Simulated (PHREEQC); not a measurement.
Dissolve 0.011 mol SrCl2 and 0.078 mol Na2SO4 per kg of water at 25 °C. Closed to the air; pH follows from the charge balance.

Equilibrium calculation in PHREEQC: ion-association model, wateq4f.dat.

Precipitation was switched off in this run.

### Question
Order these S species by the share of S that they hold, largest first: NaSO4-, SrSO4, SO4-2.

### Answer
SO4-2 (77 %), NaSO4- (16 %), SrSO4 (7.0 %)

The ionic strength is 0.221 mol/kgw. The solution is supersaturated, for example in Celestite, so a real one may precipitate; this is no full list.
